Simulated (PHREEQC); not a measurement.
Part of a PHREEQC output (ion-association model, wateq4f.dat) (species under 1e-09 mol/kgw left out):

```
Initial solution 1.

-----------------------------Solution composition------------------------------

	Elements           Molality       Moles

	Cl                3.100e-03   3.100e-03
	F                 9.790e-03   9.790e-03
	Li                3.100e-03   3.100e-03
	Na                7.900e-04   7.900e-04

----------------------------Description of solution----------------------------

                                       pH  =   2.758      Charge balance
                                       pe  =   4.000
                        Activity of water  =   1.000
                 Ionic strength (mol/kgw)  =   5.768e-03
                       Mass of water (kg)  =   1.000e+00
                 Total alkalinity (eq/kg)  =  -9.000e-03
                       Temperature (°C)  =  30.00
                  Electrical balance (eq)  =   1.288e-13
 Percent error, 100*(Cat-|An|)/(Cat+|An|)  =   0.00
                               Iterations  =   7
                                  Total H  = 1.110214e+02
                                  Total O  = 5.550622e+01

----------------------------Distribution of species----------------------------

                                               Log       Log       Log    mole V
   Species          Molality    Activity  Molality  Activity     Gamma  cm³/mol

   H+              1.879e-03   1.746e-03    -2.726    -2.758    -0.032      0.00
   H2O             5.551e+01   9.997e-01     1.744    -0.000     0.000     18.09
Cl            3.100e-03
   Cl-             3.100e-03   2.854e-03    -2.509    -2.544    -0.036     (0)
F             9.790e-03
   HF              6.846e-03   6.856e-03    -2.165    -2.164     0.001     (0)
   F-              2.597e-03   2.391e-03    -2.586    -2.621    -0.036     (0)
   H2F2            1.020e-04   1.021e-04    -3.992    -3.991     0.001     (0)
   HF2-            7.080e-05   6.518e-05    -4.150    -4.186    -0.036     (0)
   NaF             9.999e-07   1.001e-06    -6.000    -5.999     0.001     (0)
Li            3.100e-03
   Li+             3.100e-03   2.867e-03    -2.509    -2.543    -0.034     (0)
Na            7.900e-04
   Na+             7.890e-04   7.278e-04    -3.103    -3.138    -0.035     (0)
   NaF             9.999e-07   1.001e-06    -6.000    -5.999     0.001     (0)

------------------------------Saturation indices-------------------------------

  Phase               SI** log IAP   log K(303 K,   1 atm)

  H2(g)           -13.52    -16.69   -3.17  H2
  H2O(g)           -1.38     -0.00    1.38  H2O
  Halite           -7.28     -5.68    1.59  NaCl
  O2(g)           -54.49    -57.42   -2.93  O2

**For a gas, SI = log10(fugacity). Fugacity = pressure * phi / 1 atm.
  For ideal gases, phi = 1.
```

Q: What share of the F does its main species hold, and what mean charge does dissolved F carry?

A: HF holds 70 % of the F; over all its species the charge per F is -0.27.

This is a speciation only: nothing precipitates in the calculation. Complexes and solids missing from the database can't appear. Rows of some solids may be left out of the saturation table. The pe isn't typed and stays at its default of 4, so the indices of metals, sulfur and redox gases mean little.
